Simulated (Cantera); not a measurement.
Standard-state values (1 bar) from the NASA 1993 polynomials, evaluated with Cantera. Values are per mole of reaction as written; species without (g) are pure solids or liquids, kept so even where they would boil at 1 bar.

2 NH4Cl ⇌ 2 N(g) + Cl2(g) + 4 H2(g)

```
T (K)  ΔH° (kJ)  ΔS° (J/K)  ΔG° (kJ)  log10 K
-----  --------  ---------  --------  -------
475           …          …         …        …
525           …          …         …        …
575           …          …         …        …
625           …          …         …        …
675      1565.5      843.8     995.9   -77.07
```

### Question
What belongs in the gaps?

### Answer

- 475, ΔH° (kJ): 1566.0
- 475, ΔS° (J/K): 844.3
- 475, ΔG° (kJ): 1165.0
- 475, log10 K: -128.11
- 525, ΔH° (kJ): 1566.7
- 525, ΔS° (J/K): 845.7
- 525, ΔG° (kJ): 1122.7
- 525, log10 K: -111.70
- 575, ΔH° (kJ): 1566.9
- 575, ΔS° (J/K): 846.0
- 575, ΔG° (kJ): 1080.4
- 575, log10 K: -98.15
- 625, ΔH° (kJ): 1566.5
- 625, ΔS° (J/K): 845.3
- 625, ΔG° (kJ): 1038.2
- 625, log10 K: -86.76
